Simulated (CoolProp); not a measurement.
A simple Rankine cycle with CF3OCH3 (HFE-143m): condensing at 303.15 K, boiler at 2.99 MPa, turbine inlet 407.8 K, turbine efficiency 0.8, pump efficiency 0.6, no recuperator. Each further row changes one setting.

Model: reference Helmholtz-energy equation of state, Akasaka 2012, in CoolProp.

```tsv
case	thermal efficiency (%)	net work (kJ/kg)	heat in (kJ/kg)	turbine exit temperature (K)	volume ratio over the turbine
as stated	[?]	[?]	257	354.7	[?]
condensing temperature 295.15 K	[?]	32.3	269	[?]	6.13
boiler pressure 2.09 MPa	8.7	[?]	271	370.6	[?]
turbine efficiency 0.7	9.2	23.7	257	358.2	[?]
```

Some entries are withheld; supply them.


- as stated, thermal efficiency (%): 10.7
- as stated, net work (kJ/kg): 27.6
- as stated, volume ratio over the turbine: 4.87
- condensing temperature 295.15 K, thermal efficiency (%): 12.0
- condensing temperature 295.15 K, turbine exit temperature (K): 348.2
- boiler pressure 2.09 MPa, net work (kJ/kg): 23.6
- boiler pressure 2.09 MPa, volume ratio over the turbine: 3.22
- turbine efficiency 0.7, volume ratio over the turbine: 4.94
